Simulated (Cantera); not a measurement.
# Reactions in the system N-Nb-O

Source: NASA polynomial tables (part measured, part estimated), evaluated in Cantera. Values are per mole of reaction as written; species without (g) are pure solids or liquids, kept so even where they would boil at 1 bar. NbO: taken at fixed stoichiometry.

2 NbO2(g) + N(g) ⇌ 2 NbO + NO2(g)

```csv
T (K),ΔH° (kJ),ΔS° (J/K),ΔG° (kJ),log10 K,condensed phases
1648,-846.4,-333.2,-297.3,9.42,NbO(s)
1798,-840.7,-329.9,-247.6,7.19,NbO(s)
1948,-834.6,-326.6,-198.4,5.32,NbO(s)
2098,-828.0,-323.3,-149.6,3.72,NbO(s)
2248,-650.2,-242.9,-104.3,2.42,NbO(l)
2398,-643.0,-239.7,-68.1,1.48,NbO(l)
```
